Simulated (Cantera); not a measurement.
Cantera run:

```python
import numpy as np
import cantera as ct

gas_names = """
    O2 CL2
""".split()
cond_names = """
    Li(L) LiCL(L) Li2O(s)
""".split()


def load(file, names, dense=False):
    # The tables refer to 1 bar. Condensed volumes are neglected.
    table = {s.name: s for s in ct.Species.list_from_file(file)}
    out = []
    for n in names:
        d = dict(table[n].input_data)
        d["thermo"] = dict(d["thermo"], **{"reference-pressure": 1e5})
        if dense:
            d["equation-of-state"] = {"model": "constant-volume", "density": "1e6 g/cm^3"}
        out.append(ct.Species.from_dict(d))
    return out


species = {s.name: s for s in load("nasa_gas.yaml", gas_names) + load("nasa_condensed.yaml", cond_names)}
T = 950
g = {n: (s.thermo.h(T) - T * s.thermo.s(T)) / (ct.gas_constant * T * np.log(10)) for n, s in species.items()}
valid = cond_names  # the entries whose range holds T


def stable(la, lb):
    # potentials (over RT ln 10) of the two non-metals from log10 p(O2) and log10 p(CL2) in bar
    mu = {}
    mu["O"] = (g["O2"] + la) / 2
    mu["Cl"] = (g["CL2"] + lb) / 2
    cost = {}
    for n in valid:
        c = species[n].composition
        cost[n] = (g[n] - sum(c.get(e, 0) * m for e, m in mu.items())) / c["Li"]
    return min(cost, key=cost.get)


results = []
for lb in [1, -1.5, -4.1, -6.6, -9.2, -11.7, -14.3, -16.8, -19.4, -21.9, -24.5, -27]:
    row = [stable(la, lb) for la in [-27, -24.9, -22.8, -20.8, -18.7, -16.6, -14.5, -12.5, -10.4, -8.3, -6.2, -4.2, -2.1, 0]]
    results.append(row)
    print(f"{lb:6.1f}  " + " ".join(f"{valid.index(n):x}" for n in row))
print("key: " + ", ".join(f"{i:x} {n}" for i, n in enumerate(valid)))
```

Result:

```
   1.0  1 1 1 1 1 1 1 1 1 1 1 1 1 1
  -1.5  1 1 1 1 1 1 1 1 1 1 1 1 1 1
  -4.1  1 1 1 1 1 1 1 1 1 1 1 1 1 1
  -6.6  1 1 1 1 1 1 1 1 1 1 1 1 1 1
  -9.2  1 1 1 1 1 1 1 1 1 1 1 1 1 1
 -11.7  1 1 1 1 1 1 1 1 1 1 1 1 2 2
 -14.3  1 1 1 1 1 1 1 1 1 1 2 2 2 2
 -16.8  1 1 1 1 1 1 1 2 2 2 2 2 2 2
 -19.4  1 1 1 1 1 2 2 2 2 2 2 2 2 2
 -21.9  1 1 1 2 2 2 2 2 2 2 2 2 2 2
 -24.5  2 2 2 2 2 2 2 2 2 2 2 2 2 2
 -27.0  2 2 2 2 2 2 2 2 2 2 2 2 2 2
key: 0 Li(L), 1 LiCL(L), 2 Li2O(s)
```

Cantera with NASA thermochemical tables; ideal gases at 1 bar, condensed phases pure. Not in the tables: the peroxide.
